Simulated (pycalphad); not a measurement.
# Phase fractions of Al-10.33Si-4.06C (at.%)

Source of the numbers: pycalphad with the COST 507 light-alloy database (1999); pressure 1 atm. The data set is of 1999 and partly superseded. Phase fractions are per mole of atoms.

```tsv
T (K)	liquid	AL4C3	AL8SIC7	AL4SIC4	fcc	diamond (Si)
1850	0.915	0.085	-	-	-	-
1775	0.910	0.090	-	-	-	-
1700	0.908	0.092	-	-	-	-
1625	0.907	0.040	0.052	-	-	-
1550	0.908	-	0.092	-	-	-
1475	0.907	-	0.093	-	-	-
1400	0.907	-	0.093	-	-	-
1325	0.907	-	0.093	-	-	-
1250	0.907	-	0.093	-	-	-
1175	0.907	-	0.093	-	-	-
1100	0.908	-	0.044	0.048	-	-
1025	0.909	-	-	0.091	-	-
950	0.909	-	-	0.091	-	-
875	0.909	-	-	0.091	-	-
800	-	-	-	0.091	0.824	0.085
725	-	-	-	0.091	0.819	0.089
650	-	-	0.093	-	0.811	0.096
575	-	-	0.093	-	0.810	0.097
500	-	-	0.093	-	0.810	0.097
```

Database names, with the compositions (at.%) that they take in these runs: AL4C3: Al 56 C 43 Si 1; AL8SIC7: Al 50 C 44 Si 6; AL4SIC4: Al 44 C 44 Si 11.
